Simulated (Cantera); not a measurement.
Cantera with NASA thermochemical tables; ideal gases at 1 bar, condensed phases pure. Values are per mole of reaction as written; species without (g) are pure solids or liquids, kept so even where they would boil at 1 bar.

8 CrN + 2 CrO₃(g) → 5 Cr₂N + 3 NO₂(g)

```
T (K)  ΔH° (kJ)  ΔS° (J/K)  ΔG° (kJ)  log10 K
-----  --------  ---------  --------  -------
300           …          …         …        …
600           …          …         …        …
650           …          …         …        …
700       989.1      189.7     856.3   -63.90
750           …          …         …        …
800       989.5      190.1     837.4   -54.67
```

Fill in the missing entries.


- 300, ΔH° (kJ): 998.9
- 300, ΔS° (J/K): 214.5
- 300, ΔG° (kJ): 934.5
- 300, log10 K: -162.71
- 600, ΔH° (kJ): 989.6
- 600, ΔS° (J/K): 190.4
- 600, ΔG° (kJ): 875.3
- 600, log10 K: -76.20
- 650, ΔH° (kJ): 989.3
- 650, ΔS° (J/K): 189.9
- 650, ΔG° (kJ): 865.8
- 650, log10 K: -69.58
- 750, ΔH° (kJ): 989.2
- 750, ΔS° (J/K): 189.8
- 750, ΔG° (kJ): 846.9
- 750, log10 K: -58.98
